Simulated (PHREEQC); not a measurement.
Solution (25 °C): 0.0053 mol HF, 0.0048 mol H2SiF6, 0.041 mol H3PO4 and 0.00018 mol HNO3 per kg of water. It is in equilibrium with CO2 at log p = -2 (atm). Otherwise closed; pH follows from the charge balance.

Model: ion-association model, phreeqc.dat, run in PHREEQC.

Each row changes one thing in this solution. No solid was allowed to form.

| case | pH | ionic strength (mol/kgw) | HF (mol/kgw) | SiF6-2 (mol/kgw) | F- (mol/kgw) | H4SiO4 (mol/kgw) | SI of Quartz (SiO2) |
|---|---|---|---|---|---|---|---|
| as made | 1.72 | 0.0264 | 0.00595 | 0.00465 | 0.000245 | 0.000151 | +0.16 |
| H3PO4 replaced by Na2HPO4 at the same molality | 6.15 | 0.0868 | 2.67e-5 | 1.36e-6 | 0.0331 | 0.00480 | +1.67 |
| HNO3 left out | 1.72 | 0.0263 | 0.00594 | 0.00465 | 0.000246 | 0.000150 | +0.16 |
| HNO3 from 0.00018 to 0.000162 mol/kgw | 1.72 | 0.0264 | 0.00595 | 0.00465 | 0.000245 | 0.000151 | +0.16 |
| HF from 0.0053 to 0.053 mol/kgw | 1.69 | 0.0283 | 0.0503 | 0.00480 | 0.00193 | 4.81e-10 | -5.33 |
| temperature from 25 to 90 °C | 1.90 | 0.0162 | 0.0227 | 0.00183 | 0.000378 | 0.00297 | +0.67 |
| H3PO4 left out | 2.04 | 0.0148 | 0.00531 | 0.00472 | 0.000444 | 7.88e-5 | -0.12 |
| temperature from 25 to 80 °C | 1.86 | 0.0182 | 0.0186 | 0.00251 | 0.000354 | 0.00229 | +0.66 |
| H2SiF6 from 0.0048 to 0.0072 mol/kgw | 1.66 | 0.0323 | 0.00629 | 0.00700 | 0.000228 | 0.000204 | +0.29 |

Some of these states are supersaturated (in Quartz (slow to form), SiO2(a), Chalcedony (slow to form), for instance). At this temperature some constants are extrapolated from 25 °C, and those without enthalpy data are left unchanged. SiF6-2 is the database's only silicon fluoride.
